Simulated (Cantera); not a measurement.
Cantera with NASA thermochemical tables; ideal gases at 1 bar, condensed phases pure. Values are per mole of reaction as written; species without (g) are pure solids or liquids, kept so even where they would boil at 1 bar.

H2(g) + O2(g) + 2 LiCl → 2 LiOH + 2 Cl(g), with ΔH° = 89.2 kJ and ΔS° = -38.3 J/K at 300 K.

Problem. How far is the shortcut ΔG° ≈ ΔH°(300 K) − T·ΔS°(300 K) from the full temperature-dependent value at 1525, 1575, 1625, 1675, 1725, 1775, 1825, 1875, 1925, 1975 K?

Solution. 
```json
[
 {"T (K)": "1525", "shortcut (kJ)": "147.5", "full (kJ)": "121.0", "difference (kJ)": "26.5", "difference in log10 K": "-0.91", "condensed phases": "LiCl(l), LiOH(l)"},
 {"T (K)": "1575", "shortcut (kJ)": "149.4", "full (kJ)": "121.2", "difference (kJ)": "28.3", "difference in log10 K": "-0.94", "condensed phases": "LiCl(l), LiOH(l)"},
 {"T (K)": "1625", "shortcut (kJ)": "151.4", "full (kJ)": "121.3", "difference (kJ)": "30.1", "difference in log10 K": "-0.97", "condensed phases": "LiCl(l), LiOH(l)"},
 {"T (K)": "1675", "shortcut (kJ)": "153.3", "full (kJ)": "121.3", "difference (kJ)": "32.0", "difference in log10 K": "-1.00", "condensed phases": "LiCl(l), LiOH(l)"},
 {"T (K)": "1725", "shortcut (kJ)": "155.2", "full (kJ)": "121.3", "difference (kJ)": "33.9", "difference in log10 K": "-1.03", "condensed phases": "LiCl(l), LiOH(l)"},
 {"T (K)": "1775", "shortcut (kJ)": "157.1", "full (kJ)": "121.2", "difference (kJ)": "35.9", "difference in log10 K": "-1.06", "condensed phases": "LiCl(l), LiOH(l)"},
 {"T (K)": "1825", "shortcut (kJ)": "159.0", "full (kJ)": "121.1", "difference (kJ)": "37.9", "difference in log10 K": "-1.08", "condensed phases": "LiCl(l), LiOH(l)"},
 {"T (K)": "1875", "shortcut (kJ)": "160.9", "full (kJ)": "121.0", "difference (kJ)": "39.9", "difference in log10 K": "-1.11", "condensed phases": "LiCl(l), LiOH(l)"},
 {"T (K)": "1925", "shortcut (kJ)": "162.8", "full (kJ)": "120.8", "difference (kJ)": "42.0", "difference in log10 K": "-1.14", "condensed phases": "LiCl(l), LiOH(l)"},
 {"T (K)": "1975", "shortcut (kJ)": "164.7", "full (kJ)": "120.5", "difference (kJ)": "44.2", "difference in log10 K": "-1.17", "condensed phases": "LiCl(l), LiOH(l)"}
]
```
The shortcut ignores heat capacities and the phase changes listed.
